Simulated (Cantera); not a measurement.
Feed: 1 mol TiCl₄, 1.3 mol O₂, 1.9 mol N₂, at 1798.15 K and 1.33 mbar.

Cantera equilibrium calculation (NASA polynomials, part measured and part estimated; ideal gas, pure solids and liquids). Candidate condensed phases: Ti, TiCl₂, TiCl₃, TiCl₄, TiN, TiO, TiO₂, Ti₂O₃, Ti₃O₅, Ti₄O₇; 21 gas species. Kinetics and transport are ignored.

Q: What is the equilibrium state?

A: 
```json
{
 "x(Cl)": "0.637",
 "x(N₂)": "0.307",
 "x(O₂)": "0.0476",
 "x(Cl₂)": "0.00552",
 "x(NO)": "0.00123",
 "x(O)": "0.000715",
 "x(ClO)": "9.06e-5",
 "x(TiOCl₂)": "3.95e-5",
 "x(TiCl₄)": "3.94e-6",
 "n(TiO₂(rutile))": "1.000 mol",
 "gas_amount": "6.168 mol",
 "log10 activity of Ti₄O₇(s) (absent)": "-3.17",
 "log10 activity of Ti₃O₅(s) (absent)": "-3.27",
 "log10 activity of Ti₂O₃(s) (absent)": "-3.84"
}
```
